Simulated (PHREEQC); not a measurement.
Part of a PHREEQC output (ion-association model, wateq4f.dat) (species under 1e-09 mol/kgw left out):

```
Initial solution 1.

-----------------------------Solution composition------------------------------

	Elements           Molality       Moles

	F                 5.083e-02   5.083e-02
	N(-3)             2.400e-02   2.400e-02
	S(6)              1.780e-04   1.780e-04
	Si                1.380e-04   1.380e-04

----------------------------Description of solution----------------------------

                                       pH  =   3.123      Charge balance
                                       pe  =   4.000
                        Activity of water  =   0.999
                 Ionic strength (mol/kgw)  =   2.512e-02
                       Mass of water (kg)  =   1.000e+00
                 Total alkalinity (eq/kg)  =  -2.718e-02
                       Temperature (°C)  =  25.00
                  Electrical balance (eq)  =  -1.621e-15
 Percent error, 100*(Cat-|An|)/(Cat+|An|)  =  -0.00
                               Iterations  =  13
                                  Total H  = 1.111351e+02
                                  Total O  = 5.550693e+01

----------------------------Distribution of species----------------------------

                                               Log       Log       Log    mole V
   Species          Molality    Activity  Molality  Activity     Gamma  cm³/mol

   H+              8.559e-04   7.540e-04    -3.068    -3.123    -0.055      0.00
   H2O             5.551e+01   9.988e-01     1.744    -0.001     0.000     18.07
F             5.083e-02
   F-              2.237e-02   1.912e-02    -1.650    -1.719    -0.068     (0)
   HF              2.149e-02   2.162e-02    -1.668    -1.665     0.003     (0)
   HF2-            1.856e-03   1.586e-03    -2.731    -2.800    -0.068     (0)
   H2F2            1.211e-03   1.218e-03    -2.917    -2.914     0.003     (0)
   SiF6-2          1.380e-04   7.644e-05    -3.860    -4.117    -0.257     (0)
N(-3)         2.400e-02
   NH4+            2.398e-02   2.060e-02    -1.620    -1.686    -0.066     (0)
   NH4SO4-         2.486e-05   2.145e-05    -4.604    -4.669    -0.064     (0)
   NH3             1.557e-08   1.557e-08    -7.808    -7.808     0.000     (0)
S(6)          1.780e-04
   SO4-2           1.462e-04   8.083e-05    -3.835    -4.092    -0.258     (0)
   NH4SO4-         2.486e-05   2.145e-05    -4.604    -4.669    -0.064     (0)
   HSO4-           6.890e-06   5.925e-06    -5.162    -5.227    -0.065     (0)
Si            1.380e-04
   SiF6-2          1.380e-04   7.644e-05    -3.860    -4.117    -0.257     (0)

------------------------------Saturation indices-------------------------------

  Phase               SI** log IAP   log K(298 K,   1 atm)

  Chalcedony       -7.94    -11.50   -3.55  SiO2
  Cristobalite     -7.91    -11.50   -3.59  SiO2
  H2(g)           -14.25    -17.40   -3.15  H2
  H2O(g)           -1.51     -0.00    1.51  H2O
  NH3(g)           -9.58     -7.81    1.77  NH3
  O2(g)           -54.70    -57.59   -2.89  O2
  Quartz           -7.52    -11.50   -3.98  SiO2
  Silicagel        -8.48    -11.50   -3.02  SiO2
  SiO2(a)          -8.78    -11.50   -2.71  SiO2

**For a gas, SI = log10(fugacity). Fugacity = pressure * phi / 1 atm.
  For ideal gases, phi = 1.
```

Problem. What share of the S does its main species hold, and what mean charge does dissolved S carry?

Solution. SO4-2 holds 82 % of the S; over all its species the charge per S is -1.82.

No solid was allowed to form. SiF6-2 is the database's only silicon fluoride. Rows of some solids may be left out of the saturation table. The pe isn't typed and stays at its default of 4, so the indices of metals, sulfur and redox gases mean little.
